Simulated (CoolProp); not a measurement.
A single-stage vapour-compression cycle with the fluid: evaporating at 286.15 K (dew point), condensing at 307.15 K (bubble point), superheat 0 K, subcooling 8 K, compressor efficiency 0.7, no pressure losses. The same conditions are run with several fluids, on thermodynamics alone (safety and materials aside).

The numbers come from the reference Helmholtz-energy equation of state of each fluid (acetone: Lemmon 2006; cyclopropane: Polt 1992; R1224YDZ: Akasaka 2023; hydrogen sulfide: Lemmon 2006; isobutene: Lemmon 2005; R115: Lemmon 2016) in CoolProp. The equations of Platzer and Polt are older, rougher fits.

```
fluid             cooling COP  pressure ratio  discharge temperature (K)  refrigerating effect (kJ/kg)  volumetric capacity (kJ/m³)
----------------  -----------  --------------  -------------------------  ----------------------------  ---------------------------
acetone                  9.36            2.50                      329.1                           518                          230
cyclopropane             9.12            1.78                      322.6                           391                         3990
R1224YDZ                 9.29            2.13                      310.7                           155                          960
hydrogen sulfide         8.75            1.68                      337.9                           411                        10300
isobutene                9.24            1.91                      312.8                           341                         1800
R115                     8.72            1.74                      307.5                          87.4                         4400
```
